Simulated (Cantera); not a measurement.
A closed system holds: 1 mol SF₆, 0.39 mol O₂, at 22.0 Pa.

Equilibrium computed with Cantera from the NASA thermochemical tables; the gas is ideal and each condensed phase is pure. Candidate condensed phases: S; 25 gas species. Rates play no part.

x: gas mole fraction; nothing condenses.

```tsv
T (K)	x SF₆	x O₂	x F	x SO₂F₂	x F₂	x SF₄	x SF₅
750	0.719	0.281	6.18e-5	1.55e-5	…	8.88e-11	4.10e-11
775	0.719	0.281	0.000139	3.49e-5	…	4.33e-10	1.40e-10
800	0.719	0.280	0.000298	7.48e-5	…	1.91e-9	4.43e-10
825	0.719	0.280	0.000611	0.000153	…	7.72e-9	1.31e-9
850	0.718	0.280	0.00120	0.000300	…	2.87e-8	3.62e-9
875	0.718	0.280	0.00226	0.000566	…	9.88e-8	9.44e-9
900	0.716	0.279	0.00412	0.00103	…	3.18e-7	2.34e-8
925	0.714	0.277	0.00725	0.00181	…	9.60e-7	5.50e-8
```

Q: Fill in the missing entries.

A: 
- 750, x F₂: 6.25e-8
- 775, x F₂: 1.36e-7
- 800, x F₂: 2.84e-7
- 825, x F₂: 5.63e-7
- 850, x F₂: 1.07e-6
- 875, x F₂: 1.97e-6
- 900, x F₂: 3.49e-6
- 925, x F₂: 5.98e-6
